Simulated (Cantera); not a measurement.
Source: NASA polynomial tables (part measured, part estimated), evaluated in Cantera. Values are per mole of reaction as written; species without (g) are pure solids or liquids, kept so even where they would boil at 1 bar. VO: taken at fixed stoichiometry.

V2O3 → O(g) + 2 VO

```json
[
 {"T (K)": "1600", "ΔH° (kJ)": "608.9", "ΔS° (J/K)": "146.4", "ΔG° (kJ)": "374.6", "log10 K": "-12.23"},
 {"T (K)": "1650", "ΔH° (kJ)": "609.1", "ΔS° (J/K)": "146.6", "ΔG° (kJ)": "367.2", "log10 K": "-11.63"},
 {"T (K)": "1700", "ΔH° (kJ)": "609.3", "ΔS° (J/K)": "146.7", "ΔG° (kJ)": "359.9", "log10 K": "-11.06"},
 {"T (K)": "1750", "ΔH° (kJ)": "609.5", "ΔS° (J/K)": "146.8", "ΔG° (kJ)": "352.6", "log10 K": "-10.52"},
 {"T (K)": "1800", "ΔH° (kJ)": "…", "ΔS° (J/K)": "…", "ΔG° (kJ)": "…", "log10 K": "…"},
 {"T (K)": "1850", "ΔH° (kJ)": "609.8", "ΔS° (J/K)": "147.0", "ΔG° (kJ)": "337.9", "log10 K": "-9.54"},
 {"T (K)": "1900", "ΔH° (kJ)": "…", "ΔS° (J/K)": "…", "ΔG° (kJ)": "…", "log10 K": "…"},
 {"T (K)": "1950", "ΔH° (kJ)": "…", "ΔS° (J/K)": "…", "ΔG° (kJ)": "…", "log10 K": "…"},
 {"T (K)": "2000", "ΔH° (kJ)": "610.3", "ΔS° (J/K)": "147.3", "ΔG° (kJ)": "315.8", "log10 K": "-8.25"}
]
```

Task: What belongs in the gaps?

Result: 
- 1800, ΔH° (kJ): 609.7
- 1800, ΔS° (J/K): 146.9
- 1800, ΔG° (kJ): 345.2
- 1800, log10 K: -10.02
- 1900, ΔH° (kJ): 610.0
- 1900, ΔS° (J/K): 147.1
- 1900, ΔG° (kJ): 330.5
- 1900, log10 K: -9.09
- 1950, ΔH° (kJ): 610.2
- 1950, ΔS° (J/K): 147.2
- 1950, ΔG° (kJ): 323.2
- 1950, log10 K: -8.66
